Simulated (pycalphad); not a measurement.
Phase fields of Al-Sn as a text map

CALPHAD calculation (pycalphad, COST 507 light-alloy database (1999)), 1 atm. The data set is of 1999 and partly superseded.

Columns run from 0.2 at.% Sn, then 2 to 98 at.% in steps of 2, to 99.8 at.%; rows are temperatures in K.

```
  954 aaaaaaaaaaaaaaaaaaaaaaaaaaaaaaaaaaaaaaaaaaaaaaaaaaa
  933 aaaaaaaaaaaaaaaaaaaaaaaaaaaaaaaaaaaaaaaaaaaaaaaaaaa
  913 bbaaaaaaaaaaaaaaaaaaaaaaaaaaaaaaaaaaaaaaaaaaaaaaaaa
  892 bbbbbaaaaaaaaaaaaaaaaaaaaaaaaaaaaaaaaaaaaaaaaaaaaaa
  871 cbbbbbbbbbaaaaaaaaaaaaaaaaaaaaaaaaaaaaaaaaaaaaaaaaa
  850 cbbbbbbbbbbbbbbbbbbbbbbbaaaaaaaaaaaaaaaaaaaaaaaaaaa
  829 bbbbbbbbbbbbbbbbbbbbbbbbbbbbbaaaaaaaaaaaaaaaaaaaaaa
  808 bbbbbbbbbbbbbbbbbbbbbbbbbbbbbbbbbaaaaaaaaaaaaaaaaaa
  788 bbbbbbbbbbbbbbbbbbbbbbbbbbbbbbbbbbbbaaaaaaaaaaaaaaa
  767 bbbbbbbbbbbbbbbbbbbbbbbbbbbbbbbbbbbbbbaaaaaaaaaaaaa
  746 bbbbbbbbbbbbbbbbbbbbbbbbbbbbbbbbbbbbbbbbaaaaaaaaaaa
  725 bbbbbbbbbbbbbbbbbbbbbbbbbbbbbbbbbbbbbbbbbaaaaaaaaaa
  704 bbbbbbbbbbbbbbbbbbbbbbbbbbbbbbbbbbbbbbbbbbbaaaaaaaa
  683 bbbbbbbbbbbbbbbbbbbbbbbbbbbbbbbbbbbbbbbbbbbbaaaaaaa
  663 bbbbbbbbbbbbbbbbbbbbbbbbbbbbbbbbbbbbbbbbbbbbbaaaaaa
  642 bbbbbbbbbbbbbbbbbbbbbbbbbbbbbbbbbbbbbbbbbbbbbbaaaaa
  621 bbbbbbbbbbbbbbbbbbbbbbbbbbbbbbbbbbbbbbbbbbbbbbbaaaa
  600 bbbbbbbbbbbbbbbbbbbbbbbbbbbbbbbbbbbbbbbbbbbbbbbbaaa
  579 bbbbbbbbbbbbbbbbbbbbbbbbbbbbbbbbbbbbbbbbbbbbbbbbaaa
  558 bbbbbbbbbbbbbbbbbbbbbbbbbbbbbbbbbbbbbbbbbbbbbbbbbaa
  538 bbbbbbbbbbbbbbbbbbbbbbbbbbbbbbbbbbbbbbbbbbbbbbbbbaa
  517 bbbbbbbbbbbbbbbbbbbbbbbbbbbbbbbbbbbbbbbbbbbbbbbbbaa
  496 dddddddddddddddddddddddddddddddddddddddddddddddddde
  475 dddddddddddddddddddddddddddddddddddddddddddddddddde
  454 dddddddddddddddddddddddddddddddddddddddddddddddddde
  433 dddddddddddddddddddddddddddddddddddddddddddddddddde
  413 dddddddddddddddddddddddddddddddddddddddddddddddddde
  392 ddddddddddddddddddddddddddddddddddddddddddddddddddd
  371 ddddddddddddddddddddddddddddddddddddddddddddddddddd
  350 ddddddddddddddddddddddddddddddddddddddddddddddddddd
```

Key: a = liquid; b = fcc + liquid; c = fcc; d = bct (Sn) + fcc; e = bct (Sn).
